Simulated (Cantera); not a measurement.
Standard-state values (1 bar) from the NASA 1993 polynomials, evaluated with Cantera. Values are per mole of reaction as written; species without (g) are pure solids or liquids, kept so even where they would boil at 1 bar.

3 MgF₂ + 2 N(g) ⇌ 3 Mg + 2 NF₃(g)

```json
[
 {"T (K)": "675", "ΔH° (kJ)": "?", "ΔS° (J/K)": "?", "ΔG° (kJ)": "?", "log10 K": "?", "condensed phases": "MgF₂(s), Mg(s)"},
 {"T (K)": "725", "ΔH° (kJ)": "2146.7", "ΔS° (J/K)": "104.1", "ΔG° (kJ)": "2071.2", "log10 K": "-149.22", "condensed phases": "MgF₂(s), Mg(s)"},
 {"T (K)": "775", "ΔH° (kJ)": "2145.1", "ΔS° (J/K)": "102.0", "ΔG° (kJ)": "2066.1", "log10 K": "-139.25", "condensed phases": "MgF₂(s), Mg(s)"},
 {"T (K)": "825", "ΔH° (kJ)": "?", "ΔS° (J/K)": "?", "ΔG° (kJ)": "?", "log10 K": "?", "condensed phases": "MgF₂(s), Mg(s)"},
 {"T (K)": "875", "ΔH° (kJ)": "2142.1", "ΔS° (J/K)": "98.4", "ΔG° (kJ)": "2056.1", "log10 K": "-122.74", "condensed phases": "MgF₂(s), Mg(s)"},
 {"T (K)": "925", "ΔH° (kJ)": "?", "ΔS° (J/K)": "?", "ΔG° (kJ)": "?", "log10 K": "?", "condensed phases": "MgF₂(s), Mg(l)"},
 {"T (K)": "975", "ΔH° (kJ)": "2165.0", "ΔS° (J/K)": "123.2", "ΔG° (kJ)": "2045.0", "log10 K": "-109.55", "condensed phases": "MgF₂(s), Mg(l)"}
]
```

Task: Complete the blanks.

Result: 
- 675, ΔH° (kJ): 2148.5
- 675, ΔS° (J/K): 106.6
- 675, ΔG° (kJ): 2076.5
- 675, log10 K: -160.69
- 825, ΔH° (kJ): 2143.6
- 825, ΔS° (J/K): 100.0
- 825, ΔG° (kJ): 2061.0
- 825, log10 K: -130.49
- 925, ΔH° (kJ): 2166.0
- 925, ΔS° (J/K): 124.2
- 925, ΔG° (kJ): 2051.1
- 925, log10 K: -115.83
